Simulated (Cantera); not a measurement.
An adiabatic, constant-volume homogeneous reactor starts with C2H4 : O2 : N2 = 1 : 1.43 : 5.37 (molar parts), equivalence ratio 2.1, at 1625 K and 100000 Pa.

Computed with Cantera and GRI-Mech 3.0 (53 species, 325 reactions). GRI-Mech 3.0 was tuned for natural gas; its chemistry of ethylene as a main component is partial and can be far from experiment. Above 3000 K some thermodynamic fits are extrapolated.

### Question
Predict: time of steepest temperature rise; temperature at 10.0 s; equilibrium temperature; x(O2) at 10.0 s; x(H2O2) at 10.0 s; x(HCO) at 10.0 s; x(CO) at 10.0 s.

### Answer
| Quantity | Value |
|---|---|
| time of steepest temperature rise | 17.6 µs |
| temperature at 10.0 s | 3034 K |
| equilibrium temperature | 3034 K |
| x(O2) at 10.0 s | 0.000319 (gas-phase equilibrium 0.000319) |
| x(H2O2) at 10.0 s | 3.18e-8 (gas-phase equilibrium 3.18e-8) |
| x(HCO) at 10.0 s | 1.33e-6 (gas-phase equilibrium 1.33e-6) |
| x(CO) at 10.0 s | 0.194 (gas-phase equilibrium 0.194) |
